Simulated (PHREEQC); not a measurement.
PHREEQC input (ion-association model, phreeqc.dat):

```
SOLUTION 1
  temp 25
  units mmol/kgw
  pH 7 charge
  S(6) 4.9
  Mg 4.9
  Cl 25
  Na 25
END
```

Output:

```
Initial solution 1.

-----------------------------Solution composition------------------------------

	Elements           Molality       Moles

	Cl                2.500e-02   2.500e-02
	Mg                4.900e-03   4.900e-03
	Na                2.500e-02   2.500e-02
	S(6)              4.900e-03   4.900e-03

----------------------------Description of solution----------------------------

                                       pH  =   6.908      Charge balance
                                       pe  =   4.000
    Specific Conductance (µS/cm,  25°C)  = 3572
                        Density (g/cm³)  =   0.99868
                               Volume (L)  =   1.00337
                        Activity of water  =   0.999
                 Ionic strength (mol/kgw)  =   4.062e-02
                       Mass of water (kg)  =   1.000e+00
                 Total alkalinity (eq/kg)  =  -4.102e-18
                       Temperature (°C)  =  25.00
                  Electrical balance (eq)  =  -5.045e-14
 Percent error, 100*(Cat-|An|)/(Cat+|An|)  =  -0.00
                               Iterations  =   4
                                  Total H  = 1.110124e+02
                                  Total O  = 5.552582e+01

----------------------------Distribution of species----------------------------

                                               Log       Log       Log    mole V
   Species          Molality    Activity  Molality  Activity     Gamma  cm³/mol

   H+              1.433e-07   1.236e-07    -6.844    -6.908    -0.064      0.00
   OH-             9.918e-08   8.184e-08    -7.004    -7.087    -0.083     -3.90
   H2O             5.551e+01   9.990e-01     1.744    -0.000     0.000     18.07
Cl            2.500e-02
   Cl-             2.500e-02   2.069e-02    -1.602    -1.684    -0.082     18.23
H(0)          2.141e-25
   H2              1.071e-25   1.081e-25   -24.970   -24.966     0.004     28.61
Mg            4.900e-03
   Mg+2            4.019e-03   2.046e-03    -2.396    -2.689    -0.293    -21.36
   MgSO4           8.808e-04   8.891e-04    -3.055    -3.051     0.004      5.84
   MgOH+           7.086e-08   6.006e-08    -7.150    -7.221    -0.072     (0)
Na            2.500e-02
   Na+             2.477e-02   2.072e-02    -1.606    -1.684    -0.078     -1.24
   NaSO4-          2.292e-04   1.925e-04    -3.640    -3.716    -0.076     15.24
   NaOH            1.680e-19   1.696e-19   -18.775   -18.771     0.004     (0)
O(0)          0.000e+00
   O2              0.000e+00   0.000e+00   -42.452   -42.448     0.004     30.40
S(6)          4.900e-03
   SO4-2           3.790e-03   1.854e-03    -2.421    -2.732    -0.311     15.15
   MgSO4           8.808e-04   8.891e-04    -3.055    -3.051     0.004      5.84
   NaSO4-          2.292e-04   1.925e-04    -3.640    -3.716    -0.076     15.24
   HSO4-           2.673e-08   2.227e-08    -7.573    -7.652    -0.079     40.43

------------------------------Saturation indices-------------------------------

  Phase               SI** log IAP   log K(298 K,   1 atm)

  H2(g)           -21.87    -24.97   -3.10  H2
  H2O(g)           -1.50     -0.00    1.50  H2O
  Halite           -4.94     -3.37    1.57  NaCl
  O2(g)           -39.56    -42.45   -2.89  O2

**For a gas, SI = log10(fugacity). Fugacity = pressure * phi / 1 atm.
  For ideal gases, phi = 1.
```

No solid was allowed to form. Complexes and solids missing from the database can't appear. Rows of some solids may be left out of the saturation table. The pe isn't typed and stays at its default of 4, so the indices of metals, sulfur and redox gases mean little.
